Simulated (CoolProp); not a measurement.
1-butene at 293.15 K and 0.156 MPa is throttled through a valve to 0.00378 MPa with no heat exchange. Each further row changes one setting.

The numbers come from the reference Helmholtz-energy equation of state, Lemmon 2005 in CoolProp. It is a short technical equation, of lower accuracy than the large ones.

| case | temperature change (K) | final density (kg/m³) |
|---|---|---|
| as stated | -4.7 | [?] |
| outlet pressure 0.00113 MPa | -4.7 | [?] |
| outlet pressure 0.00491 MPa | [?] | [?] |

Q: What belongs in the gaps?

A: 
- as stated, final density (kg/m³): 0.0885
- outlet pressure 0.00113 MPa, final density (kg/m³): 0.0264
- outlet pressure 0.00491 MPa, temperature change (K): -4.6
- outlet pressure 0.00491 MPa, final density (kg/m³): 0.115
